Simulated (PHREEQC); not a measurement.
Dissolve 16 mmol/kgw Na2S and 0.13 mmol/kgw ZnCl2 at 70 °C. Closed to the air; pH follows from the charge balance.

Model: ion-association model, wateq4f.dat, run in PHREEQC.

**Question.** Give the saturation index SI = log(IAP/K) of Zincite(c) (ZnO), ZnS(a) (ZnS), Sphalerite (ZnS), before anything precipitates. Which could form?

**Answer.** Zincite(c) -2.29; ZnS(a) +2.62; Sphalerite +4.75. Supersaturated: ZnS(a), Sphalerite. (pH 10.85.)

With this much S-2 the pH rests on the database's HS-/S-2 constant; if that pK is higher, the solution is more alkaline. Away from 25 °C the constants follow the database's enthalpies or fits; those with neither stay at their 25 °C values. The database's pK near 12.9 for HS-/S-2 is now thought far too low, so its S-2 is overstated.
